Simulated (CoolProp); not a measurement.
The fluid at 469.92 K and 1.06 MPa is throttled through a valve to 0.187 MPa with no heat exchange. The same conditions are run with several fluids, on thermodynamics alone (safety and materials aside).

Model: reference Helmholtz-energy equation of state of each fluid (acetone: Lemmon 2006; isohexane: Lemmon 2006; hydrogen chloride: Thol 2018; isopentane: Lemmon 2006; trans-2-butene: Lemmon 2005), in CoolProp.

```tsv
fluid	temperature change (K)	final density (kg/m³)
acetone	-15.0	2.94
isohexane	-9.4	4.33
hydrogen chloride	-5.5	1.77
isopentane	-6.9	3.57
trans-2-butene	-6.3	2.76
```
